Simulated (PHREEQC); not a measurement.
PHREEQC input (ion-association model, phreeqc.dat):

```
SOLUTION 1
  temp 25
  units mol/kgw
  pH 7 charge
  P 0.0076
  K 0.0076
  Na 0.0012
END
```

Output:

```
Initial solution 1.

-----------------------------Solution composition------------------------------

	Elements           Molality       Moles

	K                 7.600e-03   7.600e-03
	Na                1.200e-03   1.200e-03
	P                 7.600e-03   7.600e-03

----------------------------Description of solution----------------------------

                                       pH  =   6.344      Charge balance
                                       pe  =   4.000
    Specific Conductance (µS/cm,  25°C)  = 872
                        Density (g/cm³)  =   0.99781
                               Volume (L)  =   1.00325
                        Activity of water  =   1.000
                 Ionic strength (mol/kgw)  =   9.974e-03
                       Mass of water (kg)  =   1.000e+00
                 Total alkalinity (eq/kg)  =   1.200e-03
                       Temperature (°C)  =  25.00
                  Electrical balance (eq)  =   1.057e-14
 Percent error, 100*(Cat-|An|)/(Cat+|An|)  =   0.00
                               Iterations  =   7
                                  Total H  = 1.110264e+02
                                  Total O  = 5.553662e+01

----------------------------Distribution of species----------------------------

                                               Log       Log       Log    mole V
   Species          Molality    Activity  Molality  Activity     Gamma  cm³/mol

   H+              4.962e-07   4.532e-07    -6.304    -6.344    -0.039      0.00
   OH-             2.480e-08   2.233e-08    -7.605    -7.651    -0.046     -4.03
   H2O             5.551e+01   9.997e-01     1.744    -0.000     0.000     18.07
H(0)          2.901e-24
   H2              1.451e-24   1.454e-24   -23.838   -23.837     0.001     28.61
K             7.600e-03
   K+              7.588e-03   6.833e-03    -2.120    -2.165    -0.046      9.07
   KHPO4-          1.168e-05   1.057e-05    -4.933    -4.976    -0.043     38.19
Na            1.200e-03
   Na+             1.198e-03   1.082e-03    -2.921    -2.966    -0.044     -1.38
   NaHPO4-         1.850e-06   1.675e-06    -5.733    -5.776    -0.043     34.18
   NaOH            2.411e-21   2.417e-21   -20.618   -20.617     0.001     (0)
O(0)          0.000e+00
   O2              0.000e+00   0.000e+00   -44.706   -44.705     0.001     30.40
P             7.600e-03
   H2PO4-          6.399e-03   5.792e-03    -2.194    -2.237    -0.043     33.28
   HPO4-2          1.187e-03   7.935e-04    -2.925    -3.100    -0.175      6.97
   KHPO4-          1.168e-05   1.057e-05    -4.933    -4.976    -0.043     38.19
   NaHPO4-         1.850e-06   1.675e-06    -5.733    -5.776    -0.043     34.18
   H3PO4           3.856e-07   3.865e-07    -6.414    -6.413     0.001     47.41
   PO4-3           2.007e-09   7.893e-10    -8.698    -9.103    -0.405    -22.67

------------------------------Saturation indices-------------------------------

  Phase               SI** log IAP   log K(298 K,   1 atm)

  H2(g)           -20.74    -23.84   -3.10  H2
  H2O(g)           -1.50     -0.00    1.50  H2O
  O2(g)           -41.81    -44.71   -2.89  O2

**For a gas, SI = log10(fugacity). Fugacity = pressure * phi / 1 atm.
  For ideal gases, phi = 1.
```

Precipitation was switched off in this run. Rows of some solids may be left out of the saturation table. The pe isn't typed and stays at its default of 4, so the indices of metals, sulfur and redox gases mean little.
